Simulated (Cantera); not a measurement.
An isothermal, constant-pressure homogeneous reactor starts with 2.34 % C2H4, 0.263 % O2, 97.4 % N2, at 1400 K and 0.987 atm.

Computed with Cantera and GRI-Mech 3.0 (53 species, 325 reactions). GRI-Mech 3.0 was tuned for natural gas; its chemistry of ethylene as a main component is partial and can be far from experiment. GRI-Mech 3.0 stops at C3 and has no aromatics, soot or wall deposition, so with more carbon than oxygen in the feed, carbon stays in small species such as C2H2 where larger ones or solid carbon would form.

Predict: x(C2H4) at 20.0 s; x(CH4) at 20.0 s; x(CO2) at 20.0 s.


```json
{
  "x(C2H4) at 20.0 s": "0.000348 (gas-phase equilibrium 9.51e-5)",
  "x(CH4) at 20.0 s": "0.00152 (gas-phase equilibrium 0.000700)",
  "x(CO2) at 20.0 s": "7.65e-5 (gas-phase equilibrium 1.60e-10)"
}
```
